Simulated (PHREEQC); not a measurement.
Nickel, zinc or cadmium bath (model solution)

Make-up at 25 °C: 9.6 mmol/kgw CdCl2, 0.11 mmol/kgw NaCl and 14 mmol/kgw MnSO4. Closed to the air; pH follows from the charge balance.

All values are PHREEQC results (ion-association model, wateq4f.dat), not measurements.

### Question
Give the saturation index SI = log(IAP/K) of Cd(OH)2 (Cd(OH)2), Pyrochroite (Mn(OH)2), CdOHCl (CdOHCl), before anything precipitates. Which could form?

### Answer
Cd(OH)2 -4.28; Pyrochroite -5.42; CdOHCl -2.09. All of them are undersaturated. (pH 6.04.)
